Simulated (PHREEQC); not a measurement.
A solution holds 6.4 mmol/kgw H3AsO3, 9 mmol/kgw HCl and 59 mmol/kgw ZnSO4, at 20 °C. Closed to the air; pH follows from the charge balance.

Model: ion-association model, wateq4f.dat, run in PHREEQC.

```csv
quantity,before,after
pH,2.38,2.07
ionic strength (mol/kgw),0.131,0.139
Zn+2 (mol/kgw),0.0324,0.0338
ZnOH+ (mol/kgw),2.84e-9,1.42e-9
SI of Zincite(c) (ZnO),-8.56,-9.18
SI of Zn(OH)2-e (Zn(OH)2),-8.65,-9.27
```

**Question.** Which change was made?
(A) HCl from 0.009 to 0.0099 mol/kgw
(B) H3AsO3 left out
(C) HCl from 0.009 to 0.018 mol/kgw
(D) HCl left out
(E) ZnSO4 replaced by ZnCl2 at the same molality

**Answer.** C, HCl from 0.009 to 0.018 mol/kgw

This is a speciation only: nothing precipitates in the calculation.
